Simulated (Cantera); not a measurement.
An isothermal, constant-pressure homogeneous reactor starts with 0.0658 % C2H6, 0.106 % O2, 99.8 % N2, equivalence ratio 2.2, at 1200 K and 970000 Pa.

Cantera simulation using GRI-Mech 3.0 (53 species, 325 reactions); the numbers are that mechanism's predictions, not measurements.

Task: Predict: x(C2H6) at 5.00 s; x(O2) at 5.00 s; x(H2O) at 5.00 s; x(C2H4) at 5.00 s; x(H2) at 5.00 s.

Result: 
```
Item                                                  Result
-----------------  -----------------------------------------
x(C2H6) at 5.00 s     5.20e-8 (gas-phase equilibrium <1e-12)
x(O2) at 5.00 s       2.39e-6 (gas-phase equilibrium <1e-12)
x(H2O) at 5.00 s   0.000995 (gas-phase equilibrium 0.000529)
x(C2H4) at 5.00 s     1.01e-5 (gas-phase equilibrium <1e-12)
x(H2) at 5.00 s     0.000665 (gas-phase equilibrium 0.00144)
```
